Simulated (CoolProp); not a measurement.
The fluid at 298.15 K and 0.837 MPa (gas) is heated at constant pressure to 335.5 K. The same conditions are run with several fluids, on thermodynamics alone (safety and materials aside).

The numbers come from the reference Helmholtz-energy equation of state of each fluid (R407C: Lemmon 2003; C2F6 (R116): Lemmon 2006; R410A: Lemmon 2003; ethylene: Smukala 2000; R1123: Akasaka 2020) in CoolProp. Blends and air are pseudo-pure fits.

```tsv
fluid	heat (kJ/kg)	final density (kg/m³)
R407C	37.3	28.5
C2F6 (R116)	31.3	44.0
R410A	36.0	23.5
ethylene	62.3	8.71
R1123	35.2	26.3
```
